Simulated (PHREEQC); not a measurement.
## Metal-bearing waste water: speciation

Consider water at 32 °C with 2 mmol/kgw FeCl3 and 1.4 mmol/kgw Na2SO4. Closed to the air; pH follows from the charge balance.

Model: ion-association model, phreeqc.dat, run in PHREEQC.

### Question
Give the saturation index SI = log(IAP/K) of Goethite (FeOOH), Hematite (Fe2O3), before anything precipitates. Which could form?

### Answer
Goethite +5.84; Hematite +13.72. Supersaturated: Goethite, Hematite. (pH 2.90.)
